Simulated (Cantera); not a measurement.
A closed system holds: 1 mol TiN, 0.023 mol H2, 0.43 mol C, held at 2250 °C and 12000 Pa.

Equilibrium computed with Cantera from the NASA thermochemical tables; the gas is ideal and each condensed phase is pure. Candidate condensed phases: C, C6H6, C7H8, C8H18, Ti, TiC, TiN; 93 gas species. Mutual solubility and eutectic melting of coexisting phases are not modelled. TiN, TiC: taken at fixed stoichiometry. Condensed phases not in the tables: solid solutions among these carbides, nitrides and lower oxides. Rates play no part.

Q: What is the equilibrium state?

A: 
```
Quantity                                    Result
--------------------------------------  ----------
x(N2)                                        0.892
x(H2)                                       0.0835
x(H)                                        0.0232
x(HCN)                                    0.000687
x(Ti)                                     0.000561
x(HNC)                                     8.26e-5
x(CN)                                      1.14e-5
x(C2H2 (acetylene))                        1.12e-6
n(TiC(s))                                0.430 mol
n(TiN(s))                                0.570 mol
gas amount                              0.2409 mol
log10 activity of C(graphite) (absent)       -1.47
log10 activity of Ti(l) (absent)             -1.51
```
